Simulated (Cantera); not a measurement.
Cantera with NASA thermochemical tables; ideal gases at 1 bar, condensed phases pure. Values are per mole of reaction as written; species without (g) are pure solids or liquids, kept so even where they would boil at 1 bar.

4 O(g) + S + 2 FeSO4 ⇌ Fe2(SO4)3

```
T (K)  ΔH° (kJ)  ΔS° (J/K)  ΔG° (kJ)  log10 K
-----  --------  ---------  --------  -------
548     -1735.2     -643.1   -1382.8   131.80
598     -1737.0     -646.3   -1350.5   117.96
648     -1738.5     -648.7   -1318.1   106.25
698         ___        ___       ___      ___
748     -1740.8     -652.1   -1253.1    87.50
798     -1741.9     -653.4   -1220.5    79.89
848     -1742.9     -654.7   -1187.7    73.16
898         ___        ___       ___      ___
```

Question: Complete the blanks.

Answer: 
- 698, ΔH° (kJ): -1739.7
- 698, ΔS° (J/K): -650.6
- 698, ΔG° (kJ): -1285.7
- 698, log10 K: 96.21
- 898, ΔH° (kJ): -1744.0
- 898, ΔS° (J/K): -655.9
- 898, ΔG° (kJ): -1155.0
- 898, log10 K: 67.18
